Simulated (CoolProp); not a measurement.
The fluid at 298.15 K and 0.0137 MPa is throttled through a valve to 0.00771 MPa with no heat exchange. The same conditions are run with several fluids, on thermodynamics alone (safety and materials aside).

Computed with CoolProp (reference Helmholtz-energy equation of state of each fluid (R245ca: Zhou 2016; ammonia: Gao 2020; 1-butene: Lemmon 2005; n-perfluorohexane: Gao 2022; R115: Lemmon 2016)).

```
fluid              temperature change (K)  final density (kg/m³)
-----------------  ----------------------  ---------------------
R245ca                               -0.2             (withheld)
ammonia                              -0.2             (withheld)
1-butene                             -0.2             (withheld)
n-perfluorohexane                    -0.2             (withheld)
R115                           (withheld)             (withheld)
```

**Question.** Fill in the missing entries.

**Answer.** 
- R245ca, final density (kg/m³): 0.418
- ammonia, final density (kg/m³): 0.0530
- 1-butene, final density (kg/m³): 0.175
- n-perfluorohexane, final density (kg/m³): 1.06
- R115, temperature change (K): -0.1
- R115, final density (kg/m³): 0.481
